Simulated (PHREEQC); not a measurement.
Consider water at 20 °C with 0.026 mol H2SO4, 0.028 mol SrCl2 and 0.015 mol LiCl per kg of water. Closed to the air; pH follows from the charge balance.

Model: Pitzer model, pitzer.dat, run in PHREEQC.

This is a speciation only: nothing precipitates in the calculation.

Question: Predict the pH, ionic strength.

Answer: pH 1.49; ionic strength 0.155 mol/kgw.

Question: In which forms is S present?

Answer: SO4-2 57 %, HSO4- 43 % of the S.

The solution is supersaturated, for example in Celestite, so a real one may precipitate; this is no full list.
